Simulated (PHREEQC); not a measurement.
Hard or scaling water: an equilibrium model

A solution holds 6.6e-05 mol CaSO4, 0.0032 mol CO2 and 6.6e-06 mol H4SiO4 per kg of water, at 30 °C. Closed to the air; pH follows from the charge balance.

Computed with PHREEQC (ion-association model, phreeqc.dat).

### Question
Give the saturation index SI = log(IAP/K) of SiO2(a) (SiO2), Gypsum (CaSO4:2H2O), Chalcedony (SiO2), Quartz (SiO2), before anything precipitates. Which could form?

### Answer
SiO2(a) -2.51; Gypsum -3.86; Chalcedony -1.69; Quartz -1.27. All of them are undersaturated. (pH 4.42.)
